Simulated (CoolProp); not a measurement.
A single-stage vapour-compression cycle with the fluid: evaporating at 280.15 K (dew point), condensing at 313.15 K (bubble point), superheat 10 K, subcooling 8 K, compressor efficiency 0.85, no pressure losses. The same conditions are run with several fluids, on thermodynamics alone (safety and materials aside).

Computed with CoolProp (reference Helmholtz-energy equation of state of each fluid (carbonyl sulfide: Lemmon 2006; R410A: Lemmon 2003; CF3OCH3 (HFE-143m): Akasaka 2012; R227EA: Lemmon 2016; isohexane: Lemmon 2006; R1123: Akasaka 2020)). Blends and air are pseudo-pure fits.

| fluid | cooling COP | pressure ratio | discharge temperature (K) | refrigerating effect (kJ/kg) | volumetric capacity (kJ/m³) |
|---|---|---|---|---|---|
| carbonyl sulfide | 6.32 | 2.29 | 353.3 | ? | ? |
| R410A | 6.03 | 2.45 | 340.9 | 183 | 6510 |
| CF3OCH3 (HFE-143m) | 6.52 | 2.66 | 326.6 | ? | ? |
| R227EA | ? | 2.79 | 316.8 | 100 | ? |
| isohexane | 6.83 | 4.00 | 319.2 | 320 | 146 |
| R1123 | 5.74 | ? | 334.2 | 134 | 7420 |

Task: Fill in the missing entries.

Result: 
- carbonyl sulfide, refrigerating effect (kJ/kg): 238
- carbonyl sulfide, volumetric capacity (kJ/m³): 5270
- CF3OCH3 (HFE-143m), refrigerating effect (kJ/kg): 166
- CF3OCH3 (HFE-143m), volumetric capacity (kJ/m³): 2480
- R227EA, cooling COP: 6.43
- R227EA, volumetric capacity (kJ/m³): 1930
- R1123, pressure ratio: 2.28
